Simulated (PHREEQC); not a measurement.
Solution (20 °C): 94 mmol/kgw Zn(NO3)2. Closed to the air; pH follows from the charge balance.

Equilibrium calculation in PHREEQC: ion-association model, wateq4f.dat.

**Question.** Give the saturation index SI = log(IAP/K) of Zincite(c) (ZnO), Zn(OH)2-a (Zn(OH)2), Zn(OH)2-e (Zn(OH)2), before anything precipitates. Which could form?

**Answer.** Zincite(c) -2.32; Zn(OH)2-a -3.35; Zn(OH)2-e -2.40. All of them are undersaturated. (pH 5.33.)
